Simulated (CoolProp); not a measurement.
The fluid at 335.23 K and 4.96 MPa is throttled through a valve to 0.866 MPa with no heat exchange. The same conditions are run with several fluids, on thermodynamics alone (safety and materials aside).

Computed with CoolProp (reference Helmholtz-energy equation of state of each fluid (1-butene: Lemmon 2005; chlorine: Thol 2021; R236EA: Rui 2013; R142b: Lemmon 2006; R123: Younglove 1994)).

Task: Rank 1-butene, chlorine, R236EA, R142b, R123 by temperature change (K), highest first.

Result: R123 (+0.9), 1-butene (+0.3), R236EA (+0.1), R142b (-2.6), chlorine (-33.0)

```tsv
fluid	final phase	final density (kg/m³)
1-butene	liquid	538
chlorine	two-phase, vapour fraction 0.140	176
R236EA	liquid	1300
R142b	two-phase, vapour fraction 0.021	658
R123	liquid	1360
```
